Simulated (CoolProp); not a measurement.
A simple Rankine cycle with R1234ze(E): condensing at 320.15 K, boiler at 2.81 MPa, turbine inlet 419 K, turbine efficiency 0.9, pump efficiency 0.7, no recuperator. Each further row changes one setting.

Model: reference Helmholtz-energy equation of state, Thol 2016, in CoolProp.

```tsv
case	thermal efficiency (%)	net work (kJ/kg)	heat in (kJ/kg)	turbine exit temperature (K)	volume ratio over the turbine
as stated	9.4	___	234	379.5	___
condensing temperature 312.15 K	10.8	___	245	373.1	3.94
boiler pressure 1.97 MPa	6.8	___	244	___	2.16
turbine efficiency 0.8	___	19.3	234	___	___
```

Q: Some entries are withheld; supply them.

A: 
- as stated, net work (kJ/kg): 22.0
- as stated, volume ratio over the turbine: 3.19
- condensing temperature 312.15 K, net work (kJ/kg): 26.6
- boiler pressure 1.97 MPa, net work (kJ/kg): 16.5
- boiler pressure 1.97 MPa, turbine exit temperature (K): 393.9
- turbine efficiency 0.8, thermal efficiency (%): 8.3
- turbine efficiency 0.8, turbine exit temperature (K): 382.1
- turbine efficiency 0.8, volume ratio over the turbine: 3.22
